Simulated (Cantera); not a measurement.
Input (Python, Cantera):

```python
import numpy as np
import cantera as ct

gas = ct.Solution("gri30.yaml")
gas.TPX = 1750, 57000, {'CH4': 1, 'CO': 0.054, 'O2': 1.07, 'N2': 7.89}
reactor = ct.IdealGasReactor(gas, energy="on", clone=False)
net = ct.ReactorNet([reactor])
net.rtol, net.atol = 1e-08, 1e-16
show = ['CH4', 'CO', 'O2', 'CH2CO', 'H2O2', 'CH2', 'CO2']
times = np.geomspace(3e-06, 0.4, 15)

steps = ct.SolutionArray(gas, extra=["t"])
rows = []
print(f"{'t/s':>10s}{'T/K':>9s}{'P/Pa':>11s}" + "".join(f"{s:>11s}" for s in show))
for t in times:
    while net.time < t:
        t_next = net.step()
        steps.append(gas.state, t=t_next)
    rows.append([np.interp(t, steps.t, y) for y in (steps.T, steps.P, *steps(*show).X.T)])
    print(f"{t:10.3e}{rows[-1][0]:9.1f}{rows[-1][1]:11.4g}" + "".join(f"{x:11.3e}" for x in rows[-1][2:]))
rate = np.gradient(steps.T, steps.t)
print("integrator steps:", len(steps.t))
if steps.T.max() > steps.T[0] + 200:
    print(f"time of steepest temperature rise: {steps.t[rate.argmax()]:.4e} s")
gas.TPX = 1750, 57000, {'CH4': 1, 'CO': 0.054, 'O2': 1.07, 'N2': 7.89}
gas.equilibrate("UV")
print(f"equilibrium (UV): T = {gas.T:.1f} K  " + "  ".join(f"{s} {gas[s].X[0]:.3e}" for s in show))
```

Output:

```
       t/s      T/K       P/Pa        CH4         CO         O2      CH2CO       H2O2        CH2        CO2
 3.000e-06   1749.9    5.7e+04  9.985e-02  5.392e-03  1.068e-01  5.955e-12  1.082e-08  3.662e-11  2.773e-08
 6.969e-06   1749.9    5.7e+04  9.984e-02  5.392e-03  1.068e-01  3.612e-11  3.297e-08  1.318e-10  8.355e-08
 1.619e-05   1749.7  5.699e+04  9.980e-02  5.392e-03  1.068e-01  2.124e-10  7.908e-08  5.423e-10  2.801e-07
 3.761e-05   1749.4  5.698e+04  9.968e-02  5.392e-03  1.068e-01  1.372e-09  1.485e-07  2.807e-09  1.040e-06
 8.738e-05   1748.8  5.697e+04  9.928e-02  5.395e-03  1.067e-01  2.043e-08  2.103e-07  1.898e-08  4.248e-06
 2.030e-04   1751.6   5.71e+04  9.670e-02  5.621e-03  1.055e-01  2.152e-06  5.719e-07  2.335e-07  3.289e-05
 4.715e-04   2663.3  9.541e+04  7.817e-06  8.293e-02  7.717e-05  4.934e-07  6.567e-09  2.592e-06  1.248e-02
 1.095e-03   2639.7  9.474e+04  1.374e-12  8.290e-02  1.089e-04  4.113e-15  8.011e-09  8.704e-13  1.262e-02
 2.545e-03   2630.1  9.446e+04  1.079e-12  8.282e-02  1.239e-04  3.436e-15  8.582e-09  7.707e-13  1.263e-02
 5.912e-03   2629.0  9.442e+04  1.077e-12  8.283e-02  1.236e-04  3.433e-15  8.555e-09  7.696e-13  1.262e-02
 1.373e-02   2628.7  9.441e+04  1.081e-12  8.284e-02  1.232e-04  3.442e-15  8.535e-09  7.709e-13  1.261e-02
 3.191e-02   2628.7  9.441e+04  1.081e-12  8.284e-02  1.231e-04  3.443e-15  8.533e-09  7.710e-13  1.261e-02
 7.412e-02   2628.7  9.441e+04  1.081e-12  8.284e-02  1.231e-04  3.443e-15  8.533e-09  7.710e-13  1.261e-02
 1.722e-01   2628.7  9.441e+04  1.081e-12  8.284e-02  1.231e-04  3.443e-15  8.533e-09  7.710e-13  1.261e-02
 4.000e-01   2628.7  9.441e+04  1.081e-12  8.284e-02  1.231e-04  3.443e-15  8.533e-09  7.710e-13  1.261e-02
integrator steps: 1667
time of steepest temperature rise: 4.2438e-04 s
equilibrium (UV): T = 2628.7 K  CH4 1.216e-12  CO 8.284e-02  O2 1.231e-04  CH2CO 3.712e-15  H2O2 8.533e-09  CH2 8.164e-13  CO2 1.261e-02
```

Cantera simulation using GRI-Mech 3.0 (53 species, 325 reactions); the numbers are that mechanism's predictions, not measurements.
